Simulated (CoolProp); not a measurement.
A single-stage vapour-compression cycle with the fluid: evaporating at 210.15 K (dew point), condensing at 256.15 K (bubble point), superheat 10 K, subcooling 2 K, compressor efficiency 0.6, no pressure losses. The same conditions are run with several fluids, on thermodynamics alone (safety and materials aside).

Model: reference Helmholtz-energy equation of state of each fluid (propane: Lemmon 2009; C2F6 (R116): Lemmon 2006; propylene: Lemmon 2013; R507A: Lemmon 2003; R1234yf: Lemmon 2022; R134a: Tillner-Roth 1994), in CoolProp. Blends and air are pseudo-pure fits.

```tsv
fluid	cooling COP	pressure ratio	discharge temperature (K)	refrigerating effect (kJ/kg)	volumetric capacity (kJ/m³)
propane	2.32	7.49	323.3	361	320
C2F6 (R116)	1.96	5.37	281.4	69.8	1200
propylene	2.30	7.14	333.7	370	411
R507A	2.26	8.15	312.0	159	378
R1234yf	2.30	9.70	303.7	152	168
R134a	2.31	11.6	327.2	191	140
```
